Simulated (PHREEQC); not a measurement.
PHREEQC input (ion-association model, phreeqc.dat):

```
SOLUTION 1
  temp 10
  units mol/kgw
  pH 7 charge
  F 0.411
  N(-3) 0.056
  Si 0.038
END
```

Output (species under 1e-10 mol/kgw left out):

```
Initial solution 1.

-----------------------------Solution composition------------------------------

	Elements           Molality       Moles

	F                 4.110e-01   4.110e-01
	N(-3)             5.600e-02   5.600e-02
	Si                3.800e-02   3.800e-02

----------------------------Description of solution----------------------------

                                       pH  =   1.584      Charge balance
                                       pe  =   4.000
    Specific Conductance (µS/cm,  10°C)  = 8814
                        Density (g/cm³)  =   1.00516
                               Volume (L)  =   1.00491
                        Activity of water  =   0.995
                 Ionic strength (mol/kgw)  =   1.258e-01
                       Mass of water (kg)  =   1.000e+00
                 Total alkalinity (eq/kg)  =  -3.550e-01
                       Temperature (°C)  =  10.00
                  Electrical balance (eq)  =  -1.388e-16
 Percent error, 100*(Cat-|An|)/(Cat+|An|)  =  -0.00
                               Iterations  =  14
                                  Total H  = 1.114394e+02
                                  Total O  = 5.550622e+01

----------------------------Distribution of species----------------------------

                                               Log       Log       Log    mole V
   Species          Molality    Activity  Molality  Activity     Gamma  cm³/mol

   H+              3.183e-02   2.608e-02    -1.497    -1.584    -0.087      0.00
   H2O             5.551e+01   9.948e-01     1.744    -0.002     0.000     18.02
F             4.110e-01
   HF              1.670e-01   1.719e-01    -0.777    -0.765     0.013     11.64
   SiF6-2          3.800e-02   1.356e-02    -1.420    -1.868    -0.448     42.24
   F-              7.622e-03   5.706e-03    -2.118    -2.244    -0.126     -1.42
   HF2-            4.206e-03   3.253e-03    -2.376    -2.488    -0.112     21.35
N(-3)         5.600e-02
   NH4+            5.600e-02   4.085e-02    -1.252    -1.389    -0.137     17.52
   NH3             2.835e-10   2.919e-10    -9.547    -9.535     0.013     23.51
Si            3.800e-02
   SiF6-2          3.800e-02   1.356e-02    -1.420    -1.868    -0.448     42.24

------------------------------Saturation indices-------------------------------

  Phase               SI** log IAP   log K(283 K,   1 atm)

  Chalcedony       -9.15    -12.89   -3.73  SiO2
  H2(g)           -11.19    -14.25   -3.05  H2
  H2O(g)           -1.91     -0.00    1.91  H2O
  NH3(g)          -11.66     -9.53    2.13  NH3
  O2(g)           -66.22    -68.98   -2.77  O2
  Quartz           -8.67    -12.89   -4.21  SiO2
  SiO2(a)         -10.05    -12.89   -2.84  SiO2

**For a gas, SI = log10(fugacity). Fugacity = pressure * phi / 1 atm.
  For ideal gases, phi = 1.
```

No solid was allowed to form. Constants without temperature data keep their 25 °C values here. SiF6-2 is the database's only silicon fluoride. Rows of some solids may be left out of the saturation table. The pe isn't typed and stays at its default of 4, so the indices of metals, sulfur and redox gases mean little. The printed conductance leaves out ions that have no diffusion coefficient in the database. Solids whose constants lack an enthalpy keep their 25 °C log K in the table.
